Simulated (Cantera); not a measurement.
An adiabatic, constant-volume homogeneous reactor starts with C₂H₄ : O₂ : N₂ = 1 : 2.73 : 10.3 (molar parts), equivalence ratio 1.1, at 1075 K and 101000 Pa. Integrator tolerance rtol = 1e-08.

Model: GRI-Mech 3.0 (53 species, 325 reactions), integrated in Cantera. GRI-Mech 3.0 was tuned for natural gas; its chemistry of ethylene as a main component is partial and can be far from experiment.

Problem. What does this change do: constant pressure in place of constant volume?

Solution. 
| quantity | before | after |
|---|---|---|
| time of steepest temperature rise | 17.3 ms | 17.3 ms |
| temperature at 0.400 s | 2923 K | 2692 K |
| equilibrium temperature | 2923 K | 2692 K |
| x(C₂H₄) at 0.400 s | <1e-12 (gas-phase equilibrium <1e-12) | <1e-12 (gas-phase equilibrium <1e-12) |
| x(O₂) at 0.400 s | 0.0156 (gas-phase equilibrium 0.0156) | 0.0125 (gas-phase equilibrium 0.0125) |
| x(C₂H) at 0.400 s | <1e-12 (gas-phase equilibrium <1e-12) | <1e-12 (gas-phase equilibrium <1e-12) |
| x(OH) at 0.400 s | 0.0182 (gas-phase equilibrium 0.0182) | 0.0132 (gas-phase equilibrium 0.0132) |
| x(HCN) at 0.400 s | 7.58e-9 (gas-phase equilibrium 7.58e-9) | 1.62e-9 (gas-phase equilibrium 1.62e-9) |
| x(CH₂) at 0.400 s | <1e-12 (gas-phase equilibrium <1e-12) | <1e-12 (gas-phase equilibrium <1e-12) |

Problem. What does this change do: pressure from 101000 Pa to 820000 Pa?

Solution. 
```json
[
 {"quantity": "time of steepest temperature rise", "before": "17.3 ms", "after": "20.0 ms"},
 {"quantity": "temperature at 0.400 s", "before": "2923 K", "after": "3101 K"},
 {"quantity": "equilibrium temperature", "before": "2923 K", "after": "3101 K"},
 {"quantity": "x(C₂H₄) at 0.400 s", "before": "<1e-12 (gas-phase equilibrium <1e-12)", "after": "<1e-12 (gas-phase equilibrium <1e-12)"},
 {"quantity": "x(O₂) at 0.400 s", "before": "0.0156 (gas-phase equilibrium 0.0156)", "after": "0.0109 (gas-phase equilibrium 0.0109)"},
 {"quantity": "x(C₂H) at 0.400 s", "before": "<1e-12 (gas-phase equilibrium <1e-12)", "after": "<1e-12 (gas-phase equilibrium <1e-12)"},
 {"quantity": "x(OH) at 0.400 s", "before": "0.0182 (gas-phase equilibrium 0.0182)", "after": "0.0149 (gas-phase equilibrium 0.0149)"},
 {"quantity": "x(HCN) at 0.400 s", "before": "7.58e-9 (gas-phase equilibrium 7.58e-9)", "after": "3.87e-8 (gas-phase equilibrium 3.87e-8)"},
 {"quantity": "x(CH₂) at 0.400 s", "before": "<1e-12 (gas-phase equilibrium <1e-12)", "after": "1.66e-12 (gas-phase equilibrium 1.78e-12)"}
]
```
Above 3000 K some thermodynamic fits are extrapolated.
